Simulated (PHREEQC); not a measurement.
PHREEQC input (ion-association model, wateq4f.dat):

```
SOLUTION 1
  temp 20
  units mmol/kgw
  pH 7 charge
  Cl 1.9
  S(6) 60.85
  Fe(2) 0.85
  Fe(3) 40
END
```

Output:

```
Initial solution 1.

-----------------------------Solution composition------------------------------

	Elements           Molality       Moles

	Cl                1.900e-03   1.900e-03
	Fe(2)             8.500e-04   8.500e-04
	Fe(3)             4.000e-02   4.000e-02
	S(6)              6.085e-02   6.085e-02

----------------------------Description of solution----------------------------

                                       pH  =   2.628      Charge balance
                                       pe  =   4.000
                        Activity of water  =   0.999
                 Ionic strength (mol/kgw)  =   7.539e-02
                       Mass of water (kg)  =   1.000e+00
                 Total alkalinity (eq/kg)  =  -8.190e-02
                       Temperature (°C)  =  20.00
                  Electrical balance (eq)  =   5.063e-11
 Percent error, 100*(Cat-|An|)/(Cat+|An|)  =   0.00
                               Iterations  =  14
                                  Total H  = 1.110208e+02
                                  Total O  = 5.575286e+01

---------------------------------Redox couples---------------------------------

	Redox couple             pe  Eh (volts)

	Fe(2)/Fe(3)         13.2714      0.7719

----------------------------Distribution of species----------------------------

                                               Log       Log       Log    mole V
   Species          Molality    Activity  Molality  Activity     Gamma  cm³/mol

   H+              2.811e-03   2.356e-03    -2.551    -2.628    -0.077      0.00
   OH-             3.671e-12   2.879e-12   -11.435   -11.541    -0.106     (0)
   H2O             5.551e+01   9.989e-01     1.744    -0.000     0.000     18.05
Cl            1.900e-03
   Cl-             1.869e-03   1.470e-03    -2.728    -2.833    -0.104     (0)
   FeCl+2          2.972e-05   1.230e-05    -4.527    -4.910    -0.383     (0)
   FeCl+           6.101e-07   4.893e-07    -6.215    -6.310    -0.096     (0)
   FeCl2+          1.188e-07   9.488e-08    -6.925    -7.023    -0.098     (0)
   FeCl3           1.370e-11   1.394e-11   -10.863   -10.856     0.008     (0)
Fe(2)         8.500e-04
   Fe+2            5.535e-04   2.412e-04    -3.257    -3.618    -0.361     (0)
   FeSO4           2.903e-04   2.954e-04    -3.537    -3.530     0.008     (0)
   FeHSO4+         5.647e-06   4.511e-06    -5.248    -5.346    -0.098     (0)
   FeCl+           6.101e-07   4.893e-07    -6.215    -6.310    -0.096     (0)
   FeOH+           2.757e-11   2.212e-11   -10.560   -10.655    -0.096     (0)
   Fe(OH)2         5.040e-20   5.128e-20   -19.298   -19.290     0.008     (0)
   Fe(OH)3-        9.581e-28   7.684e-28   -27.019   -27.114    -0.096     (0)
Fe(3)         4.000e-02
   FeSO4+          3.006e-02   2.411e-02    -1.522    -1.618    -0.096     (0)
   Fe(SO4)2-       4.891e-03   3.907e-03    -2.311    -2.408    -0.098     (0)
   Fe+3            1.597e-03   3.256e-04    -2.797    -3.487    -0.691     (0)
   FeOH+2          1.596e-03   6.607e-04    -2.797    -3.180    -0.383     (0)
   Fe2(OH)2+4      5.267e-04   1.450e-05    -3.278    -4.839    -1.560     (0)
   FeHSO4+2        3.755e-04   1.530e-04    -3.425    -3.815    -0.390     (0)
   Fe3(OH)4+5      1.015e-04   3.705e-07    -3.993    -6.431    -2.438     (0)
   Fe(OH)2+        9.486e-05   7.649e-05    -4.023    -4.116    -0.093     (0)
   FeCl+2          2.972e-05   1.230e-05    -4.527    -4.910    -0.383     (0)
   FeCl2+          1.188e-07   9.488e-08    -6.925    -7.023    -0.098     (0)
   Fe(OH)3         3.290e-09   3.347e-09    -8.483    -8.475     0.008     (0)
   FeCl3           1.370e-11   1.394e-11   -10.863   -10.856     0.008     (0)
   Fe(OH)4-        1.308e-15   1.055e-15   -14.883   -14.977    -0.093     (0)
H(0)          8.125e-17
   H2              4.062e-17   4.134e-17   -16.391   -16.384     0.008     (0)
O(0)          0.000e+00
   O2              0.000e+00   0.000e+00   -61.262   -61.255     0.008     (0)
S(6)          6.085e-02
   FeSO4+          3.006e-02   2.411e-02    -1.522    -1.618    -0.096     (0)
   SO4-2           1.839e-02   7.557e-03    -1.736    -2.122    -0.386     (0)
   Fe(SO4)2-       4.891e-03   3.907e-03    -2.311    -2.408    -0.098     (0)
   HSO4-           1.953e-03   1.556e-03    -2.709    -2.808    -0.099     (0)
   FeHSO4+2        3.755e-04   1.530e-04    -3.425    -3.815    -0.390     (0)
   FeSO4           2.903e-04   2.954e-04    -3.537    -3.530     0.008     (0)
   FeHSO4+         5.647e-06   4.511e-06    -5.248    -5.346    -0.098     (0)

------------------------------Saturation indices-------------------------------

  Phase               SI** log IAP   log K(293 K,   1 atm)

  Fe(OH)2.7Cl.3     5.80      2.76   -3.04  Fe(OH)2.7Cl0.3
  Fe(OH)3(a)       -0.50      4.39    4.89  Fe(OH)3
  Fe3(OH)8         -9.80     10.43   20.22  Fe3(OH)8
  Goethite          5.21      4.40   -0.82  FeOOH
  H2(g)           -13.26    -16.38   -3.13  H2
  H2O(g)           -1.64     -0.00    1.64  H2O
  Hematite         12.41      8.79   -3.62  Fe2O3
  JarositeH         3.13     -1.57   -4.70  (H3O)Fe3(SO4)2(OH)6
  Maghemite         2.40      8.79    6.39  Fe2O3
  Magnetite         6.06     10.43    4.37  Fe3O4
  Melanterite      -3.47     -5.74   -2.27  FeSO4:7H2O
  O2(g)           -58.40    -61.25   -2.85  O2

**For a gas, SI = log10(fugacity). Fugacity = pressure * phi / 1 atm.
  For ideal gases, phi = 1.
```

This is a speciation only: nothing precipitates in the calculation. Examples of supersaturated solids here: Hematite (slow to form), Goethite (slow to form). Others may be too. Species that the database lacks are ignored. Rows of some solids may be left out of the saturation table. The pe isn't typed and stays at its default of 4, so the indices of metals, sulfur and redox gases mean little.
